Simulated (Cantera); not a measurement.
What does this Cantera script print?

```python
import numpy as np
import cantera as ct

gas_names = """
    C CF CF2 CF3 CF4 CH CHF3 CH2 CH2F2 CH3 CH3F CH4 C2 C2F2 C2F4 C2H C2HF C2H2,acetylene C2H2,vinylidene
    C2H3,vinyl C2H4 C2H5 C2H6 C3 C3H3,propargyl C3H4,allene C3H4,propyne C3H4,cyclo- C3H5,allyl
    C3H6,propylene C3H6,cyclo- C3H7,n-propyl C3H7,i-propyl C3H8 C4 C4H2 C4H4,1,3-cyclo- C4H6,butadiene
    C4H6,2-butyne C4H6,cyclo- C4H8,1-butene C4H8,cis2-buten C4H8,tr2-butene C4H8,isobutene C4H8,cyclo-
    C4H9,n-butyl C4H9,i-butyl C4H9,s-butyl C4H9,t-butyl C4H10,isobutane C4H10,n-butane C5 C5H6,1,3cyclo-
    C5H8,cyclo- C5H10,1-pentene C5H10,cyclo- C5H11,pentyl C5H11,t-pentyl C5H12,n-pentane C5H12,i-pentane
    CH3C(CH3)2CH3 C6H2 C6H5,phenyl C6H6 C6H10,cyclo- C6H12,1-hexene C6H12,cyclo- C6H13,n-hexyl
    C7H7,benzyl C7H8 C7H14,1-heptene C7H15,n-heptyl C7H16,n-heptane C8H8,styrene C8H10,ethylbenz
    C8H16,1-octene C8H17,n-octyl C8H18,isooctane C8H18,n-octane C9H19,n-nonyl C10H8,naphthale
    C10H21,n-decyl C12H9,o-bipheny C12H10,bipheny F F2 H HF H2 H2F2 H3F3 H4F4 H5F5 H6F6 H7F7
""".split()
cond_names = """
    C(gr) C6H6(L) C7H8(L) C8H18(L),n-octa
""".split()


def load(file, names, dense=False):
    # The tables refer to 1 bar. Condensed volumes are neglected.
    table = {s.name: s for s in ct.Species.list_from_file(file)}
    out = []
    for n in names:
        d = dict(table[n].input_data)
        d["thermo"] = dict(d["thermo"], **{"reference-pressure": 1e5})
        if dense:
            d["equation-of-state"] = {"model": "constant-volume", "density": "1e6 g/cm^3"}
        out.append(ct.Species.from_dict(d))
    return out


gas = ct.Solution(thermo="ideal-gas", species=load("nasa_gas.yaml", gas_names))
cond = {s.name: ct.Solution(thermo="fixed-stoichiometry", species=[s], name=s.name)
        for s in load("nasa_condensed.yaml", cond_names, dense=True)}
atoms = {
    'CF4': {'C': 1, 'F': 4},
    'F2': {'F': 2},
    'H2': {'H': 2},
}
top_T = {'C(gr)': 4500}  # K; cautious upper limits of use, not melting points


def equilibrate(T, P, feed):
    n = {}
    for name, mol in feed.items():
        for a, k in atoms[name].items():
            n[a] = n.get(a, 0.0) + k * mol
    gas.TPX = T, P, n
    mass = sum(n.values()) * gas.mean_molecular_weight
    gas.equilibrate("TP")
    valid = [c for c in cond.values() if c.min_temp <= T <= top_T.get(c.name, c.max_temp)]
    mix = ct.Mixture([(gas, mass / gas.mean_molecular_weight)] + [(c, 0.0) for c in valid])
    mix.T, mix.P = T, P
    mix.equilibrate("TP", solver="vcs", rtol=1e-11, max_steps=5000)
    return mix


results = []
feed = {'CF4': 1, 'F2': 0.48, 'H2': 0.17}  # mol
T = 798.15  # K
P = 13332.2  # Pa
mix = equilibrate(T, P, feed)
results.append((T, P, feed, dict(zip(mix.species_names, mix.species_moles))))
x = sorted(zip(gas.X, gas.species_names), reverse=True)
print(f"T = {T:g} K  P = {P:g} Pa  gas = {mix.phase_moles(0):.4g} mol")
print("   x: " + "  ".join(f"{s} {v:.3e}" for v, s in x if v > 0.0001))
print("   condensed (mol): " + ("  ".join(f"{mix.phase(i).name} {mix.phase_moles(i):.4g}"
      for i in range(1, mix.n_phases) if mix.phase_moles(i) > 1e-12) or "none"))
```

Output:

```
T = 798.15 K  P = 13332.2 Pa  gas = 1.658 mol
   x: CF4 6.032e-01  HF 2.051e-01  F2 1.823e-01  F 9.448e-03
   condensed (mol): none
```

Equilibrium computed with Cantera from the NASA thermochemical tables; the gas is ideal and each condensed phase is pure. Condensed phases not in the tables: fluorocarbon polymer. Gases not in the tables: C2F6 and larger saturated fluorocarbons.
